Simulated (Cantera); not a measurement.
Cantera with NASA thermochemical tables; ideal gases at 1 bar, condensed phases pure. Values are per mole of reaction as written; species without (g) are pure solids or liquids, kept so even where they would boil at 1 bar.

2 NH₃(g) + 6 Li(g) ⇌ 2 Li₃N + 3 H₂(g)

```
T (K)  ΔH° (kJ)  ΔS° (J/K)  ΔG° (kJ)  log10 K
-----  --------  ---------  --------  -------
450           …          …         …        …
500           …          …         …        …
550     -1177.3     -663.8    -812.2    77.13
600           …          …         …        …
650     -1168.7     -649.6    -746.5    59.99
700     -1164.0     -642.6    -714.2    53.29
750     -1159.0     -635.6    -682.3    47.52
800     -1153.6     -628.7    -650.6    42.48
```

Fill in the missing entries.


- 450, ΔH° (kJ): -1184.6
- 450, ΔS° (J/K): -678.5
- 450, ΔG° (kJ): -879.3
- 450, log10 K: 102.06
- 500, ΔH° (kJ): -1181.1
- 500, ΔS° (J/K): -671.1
- 500, ΔG° (kJ): -845.6
- 500, log10 K: 88.33
- 600, ΔH° (kJ): -1173.2
- 600, ΔS° (J/K): -656.6
- 600, ΔG° (kJ): -779.2
- 600, log10 K: 67.83
